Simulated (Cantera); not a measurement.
What does this Cantera script print?

```python
import numpy as np
import cantera as ct

gas_names = """
    N2 O3
""".split()
cond_names = """
    B2O3(L) BN(s)
""".split()


def load(file, names, dense=False):
    # The tables refer to 1 bar. Condensed volumes are neglected.
    table = {s.name: s for s in ct.Species.list_from_file(file)}
    out = []
    for n in names:
        d = dict(table[n].input_data)
        d["thermo"] = dict(d["thermo"], **{"reference-pressure": 1e5})
        if dense:
            d["equation-of-state"] = {"model": "constant-volume", "density": "1e6 g/cm^3"}
        out.append(ct.Species.from_dict(d))
    return out


species = {s.name: s for s in load("nasa_gas.yaml", gas_names) + load("nasa_condensed.yaml", cond_names)}
# Each term lists the table entries of one substance; the one whose range holds T is used.
reactions = {
    'N2(g) + B2O3 = 2 BN + O3(g)':
        [(-1, ['N2']), (-1, ['B2O3(L)']), (2, ['BN(s)']), (1, ['O3'])],
}


def pick(names, T):
    return next(species[n] for n in names if species[n].thermo.min_temp <= T <= species[n].thermo.max_temp)


results = []
for label, terms in reactions.items():
    print(label)
    print("     T/K   dH/kJ  dS/(J/K)   dG/kJ   log10 K")
    for T in [1425, 1625, 1825, 2025, 2225, 2425]:
        used = [(nu, pick(names, T)) for nu, names in terms]
        dH = sum(nu * s.thermo.h(T) for nu, s in used) / 1e6
        dS = sum(nu * s.thermo.s(T) for nu, s in used) / 1e3
        dG = dH - T * dS / 1e3
        logK = -dG * 1e6 / (ct.gas_constant * T * np.log(10))
        results.append((label, T, dH, dS, dG, logK, [s.name for _, s in used]))
        print(f"{T:8g} {dH:8.1f} {dS:8.1f} {dG:8.1f} {logK:8.2f}")
```

Result:

```
N2(g) + B2O3 = 2 BN + O3(g)
     T/K   dH/kJ  dS/(J/K)   dG/kJ   log10 K
    1425    871.3    -31.8    916.6   -33.60
    1625    869.6    -32.9    923.1   -29.67
    1825    868.8    -33.4    929.7   -26.61
    2025    868.9    -33.3    936.4   -24.15
    2225    869.9    -32.9    943.0   -22.14
    2425    871.8    -32.1    949.5   -20.45
```

Source: NASA polynomial tables (part measured, part estimated), evaluated in Cantera. Condensed species are held in their standard states even where they would react or evaporate.
